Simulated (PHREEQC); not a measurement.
PHREEQC input (ion-association model, wateq4f.dat):

```
SOLUTION 1
  temp 25
  units mol/kgw
  pH 7 charge
  N(5) 0.88
  Cu(2) 0.44
  Cl 9.9e-05
END
```

Output (species under 1e-10 mol/kgw left out):

```
Initial solution 1.

-----------------------------Solution composition------------------------------

	Elements           Molality       Moles

	Cl                9.900e-05   9.900e-05
	Cu(2)             4.400e-01   4.400e-01
	N(5)              8.800e-01   8.800e-01

----------------------------Description of solution----------------------------

                                       pH  =   3.885      Charge balance
                                       pe  =   4.000
                        Activity of water  =   0.978
                 Ionic strength (mol/kgw)  =   1.320e+00
                       Mass of water (kg)  =   1.000e+00
                 Total alkalinity (eq/kg)  =  -9.900e-05
                       Temperature (°C)  =  25.00
                  Electrical balance (eq)  =   1.683e-14
 Percent error, 100*(Cat-|An|)/(Cat+|An|)  =   0.00
                               Iterations  =   9
                                  Total H  = 1.110127e+02
                                  Total O  = 5.814629e+01

----------------------------Distribution of species----------------------------

                                               Log       Log       Log    mole V
   Species          Molality    Activity  Molality  Activity     Gamma  cm³/mol

   H+              1.770e-04   1.302e-04    -3.752    -3.885    -0.133      0.00
   OH-             1.344e-10   7.514e-11    -9.872   -10.124    -0.252     (0)
   H2O             5.551e+01   9.776e-01     1.744    -0.010     0.000     18.07
Cl            9.900e-05
   Cl-             8.068e-05   4.722e-05    -4.093    -4.326    -0.233     (0)
   CuCl+           1.832e-05   1.070e-05    -4.737    -4.971    -0.233     (0)
   CuCl2           2.002e-10   2.713e-10    -9.698    -9.566     0.132     (0)
Cu(2)         4.400e-01
   Cu+2            4.399e-01   8.421e-02    -0.357    -1.075    -0.718     (0)
   Cu2(OH)2+2      3.353e-05   1.748e-05    -4.475    -4.757    -0.283     (0)
   CuCl+           1.832e-05   1.070e-05    -4.737    -4.971    -0.233     (0)
   CuOH+           1.082e-05   6.320e-06    -4.966    -5.199    -0.233     (0)
   Cu(OH)2         7.314e-08   9.912e-08    -7.136    -7.004     0.132     (0)
   CuCl2           2.002e-10   2.713e-10    -9.698    -9.566     0.132     (0)
N(5)          8.800e-01
   NO3-            8.800e-01   4.674e-01    -0.056    -0.330    -0.275     (0)

------------------------------Saturation indices-------------------------------

  Phase               SI** log IAP   log K(298 K,   1 atm)

  Atacamite        -2.19      5.15    7.34  Cu2(OH)3Cl
  Cu(OH)2          -1.96      6.68    8.64  Cu(OH)2
  Cu2(OH)3NO3      -0.09      9.15    9.24  Cu2(OH)3NO3
  H2(g)           -15.77    -18.92   -3.15  H2
  H2O(g)           -1.52     -0.01    1.51  H2O
  Melanothallite  -13.46     -9.73    3.73  CuCl2
  O2(g)           -51.67    -54.56   -2.89  O2
  Tenorite         -0.93      6.69    7.62  CuO

**For a gas, SI = log10(fugacity). Fugacity = pressure * phi / 1 atm.
  For ideal gases, phi = 1.
```

No solid was allowed to form. Caution: at this ionic strength the ion-association model is outside its range; a Pitzer model would be the better tool where its parameters exist. Rows of some solids may be left out of the saturation table. The pe isn't typed and stays at its default of 4, so the indices of metals, sulfur and redox gases mean little.
